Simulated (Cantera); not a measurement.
Cantera run, input and output.

```python
import numpy as np
import cantera as ct

gas = ct.Solution("gri30.yaml")
gas.TPX = 1725, 610000, {'C2H4': 1, 'O2': 6.67, 'N2': 25.1}
reactor = ct.IdealGasConstPressureReactor(gas, energy="on", clone=False)
net = ct.ReactorNet([reactor])
net.rtol, net.atol = 1e-08, 1e-16
show = ['C2H4', 'O2', 'C2H6', 'N2O', 'OH']
times = np.geomspace(3e-06, 8, 11)

steps = ct.SolutionArray(gas, extra=["t"])
rows = []
print(f"{'t/s':>10s}{'T/K':>9s}{'P/Pa':>11s}" + "".join(f"{s:>11s}" for s in show))
for t in times:
    while net.time < t:
        t_next = net.step()
        steps.append(gas.state, t=t_next)
    rows.append([np.interp(t, steps.t, y) for y in (steps.T, steps.P, *steps(*show).X.T)])
    print(f"{t:10.3e}{rows[-1][0]:9.1f}{rows[-1][1]:11.4g}" + "".join(f"{x:11.3e}" for x in rows[-1][2:]))
rate = np.gradient(steps.T, steps.t)
print("integrator steps:", len(steps.t))
if steps.T.max() > steps.T[0] + 200:
    print(f"time of steepest temperature rise: {steps.t[rate.argmax()]:.4e} s")
gas.TPX = 1725, 610000, {'C2H4': 1, 'O2': 6.67, 'N2': 25.1}
gas.equilibrate("HP")
print(f"equilibrium (HP): T = {gas.T:.1f} K  " + "  ".join(f"{s} {gas[s].X[0]:.3e}" for s in show))
```

Output:

```
       t/s      T/K       P/Pa       C2H4         O2       C2H6        N2O         OH
 3.000e-06   1779.0    6.1e+05  2.100e-02  1.913e-01  2.131e-05  2.786e-08  1.446e-03
 1.317e-05   2482.3    6.1e+05  7.937e-24  1.101e-01  3.213e-30  2.299e-06  1.320e-02
 5.785e-05   2647.4    6.1e+05 -8.565e-25  1.097e-01  3.006e-29  2.478e-06  9.232e-03
 2.540e-04   2648.1    6.1e+05  1.685e-27  1.086e-01  3.551e-34  2.450e-06  8.981e-03
 1.116e-03   2636.4    6.1e+05  1.429e-27  1.052e-01  2.943e-34  2.468e-06  8.640e-03
 4.899e-03   2622.6    6.1e+05  1.161e-27  1.012e-01  2.415e-34  2.557e-06  8.248e-03
 2.151e-02   2621.5    6.1e+05  1.140e-27  1.008e-01  2.374e-34  2.568e-06  8.216e-03
 9.447e-02   2621.5    6.1e+05  1.140e-27  1.008e-01  2.374e-34  2.568e-06  8.216e-03
 4.149e-01   2621.5    6.1e+05  1.140e-27  1.008e-01  2.374e-34  2.568e-06  8.216e-03
 1.822e+00   2621.5    6.1e+05  1.140e-27  1.008e-01  2.374e-34  2.568e-06  8.216e-03
 8.000e+00   2621.5    6.1e+05  1.140e-27  1.008e-01  2.374e-34  2.568e-06  8.216e-03
integrator steps: 1533
time of steepest temperature rise: 3.7755e-06 s
equilibrium (HP): T = 2621.5 K  C2H4 1.462e-27  O2 1.008e-01  C2H6 4.635e-34  N2O 2.568e-06  OH 8.216e-03
```

Detailed kinetics in Cantera: GRI-Mech 3.0 (53 species, 325 reactions). GRI-Mech 3.0 was tuned for natural gas; its chemistry of ethylene as a main component is partial and can be far from experiment.
